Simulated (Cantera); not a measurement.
Feed: 1 mol SiO2, 0.77 mol CO.

These are equilibrium values from Cantera (NASA tables, ideal gas, pure condensed phases), not measurements of a reactor. Candidate condensed phases: C, Si, SiC, SiO2; 20 gas species. The tables hold silica as quartz up to 1696 K and as liquid above; real silica turns to tridymite and cristobalite and melts near 1996 K. Equilibrium is a limit: real reactors are often held back by kinetics, nucleation or transport.

Question: What condenses at these points (T in K, P in Pa): (1975, 22000); (2500, 130); (1525, 1000000); (2125, 1700); (1975, 1700); (2500, 36)?

Answer: 
| T (K) | P in Pa | condensed phases | Si condensed (%) |
|---|---|---|---|
| 1975 | 22000 | SiO2 | 99.5 |
| 2500 | 130 | gas only | 0.0 |
| 1525 | 1000000 | C + SiO2 | 100.0 |
| 2125 | 1700 | SiO2 | 94.4 |
| 1975 | 1700 | SiO2 | 98.1 |
| 2500 | 36 | gas only | 0.0 |
